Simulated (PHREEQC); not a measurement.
Part of a PHREEQC output (ion-association model, phreeqc.dat) (species under 1e-09 mol/kgw left out):

```
Initial solution 1.

-----------------------------Solution composition------------------------------

	Elements           Molality       Moles

	Cl                3.000e-01   3.000e-01
	Mn(2)             1.500e-01   1.500e-01

----------------------------Description of solution----------------------------

                                       pH  =   6.112      Charge balance
                                       pe  =   4.000
    Specific Conductance (µS/cm,  20°C)  = 18991
                        Density (g/cm³)  =   1.01410
                               Volume (L)  =   1.00471
                        Activity of water  =   0.993
                 Ionic strength (mol/kgw)  =   3.797e-01
                       Mass of water (kg)  =   1.000e+00
                 Total alkalinity (eq/kg)  =   5.072e-15
                       Temperature (°C)  =  20.00
                  Electrical balance (eq)  =  -4.703e-11
 Percent error, 100*(Cat-|An|)/(Cat+|An|)  =  -0.00
                               Iterations  =   4
                                  Total H  = 1.110124e+02
                                  Total O  = 5.550622e+01

----------------------------Distribution of species----------------------------

                                               Log       Log       Log    mole V
   Species          Molality    Activity  Molality  Activity     Gamma  cm³/mol

   H+              9.979e-07   7.735e-07    -6.001    -6.112    -0.111      0.00
   OH-             1.338e-08   8.788e-09    -7.874    -8.056    -0.183     -3.39
   H2O             5.551e+01   9.930e-01     1.744    -0.003     0.000     18.05
Cl            3.000e-01
   Cl-             2.638e-01   1.770e-01    -0.579    -0.752    -0.173     18.43
   MnCl+           3.256e-02   2.279e-02    -1.487    -1.642    -0.155     -4.19
   MnCl2           1.613e-03   1.760e-03    -2.792    -2.754     0.038     92.48
   MnCl3-          1.227e-04   8.582e-05    -3.911    -4.066    -0.155     44.95
Mn(2)         1.500e-01
   Mn+2            1.157e-01   3.160e-02    -0.937    -1.500    -0.564    -17.05
   MnCl+           3.256e-02   2.279e-02    -1.487    -1.642    -0.155     -4.19
   MnCl2           1.613e-03   1.760e-03    -2.792    -2.754     0.038     92.48
   MnCl3-          1.227e-04   8.582e-05    -3.911    -4.066    -0.155     44.95
   MnOH+           9.845e-07   6.889e-07    -6.007    -6.162    -0.155     (0)

------------------------------Saturation indices-------------------------------

  Phase               SI** log IAP   log K(293 K,   1 atm)

  H2(g)           -20.26    -23.35   -3.09  H2
  H2O(g)           -1.64     -0.00    1.63  H2O
  Hausmannite      -9.91     52.38   62.29  Mn3O4
  Manganite        -4.51     20.83   25.34  MnOOH
  O2(g)           -44.47    -47.33   -2.85  O2
  Pyrochroite      -4.48     10.72   15.20  Mn(OH)2
  Pyrolusite      -11.26     30.94   42.19  MnO2:H2O

**For a gas, SI = log10(fugacity). Fugacity = pressure * phi / 1 atm.
  For ideal gases, phi = 1.
```

Task: What share of the Mn does its main species hold, and what mean charge does dissolved Mn carry?

Result: Mn+2 holds 77 % of the Mn; over all its species the charge per Mn is 1.76.

This is a speciation only: nothing precipitates in the calculation. Rows of some solids may be left out of the saturation table. The pe isn't typed and stays at its default of 4, so the indices of metals, sulfur and redox gases mean little. The printed conductance leaves out ions that have no diffusion coefficient in the database.
